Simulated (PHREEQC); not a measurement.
Solution (25 °C): 1.2 mmol/kgw K2SO4, 0.4 mmol/kgw BaBr2 and 0.21 mmol/kgw MgBr2. Closed to the air; pH follows from the charge balance.

Equilibrium calculation in PHREEQC: Pitzer model, pitzer.dat.

Q: The ionic strength comes out as 0.00543 mol/kgw. What activity coefficients do Br-, SO4-2, Mg+2, Ba+2, K+ get?

A: Br- 0.92, SO4-2 0.72, Mg+2 0.69, Ba+2 0.72, K+ 0.92. Single-ion values are on the MacInnes scale.

No solid was allowed to form. Saturation is exceeded, for instance for Barite; the values hold only as long as no solid forms.
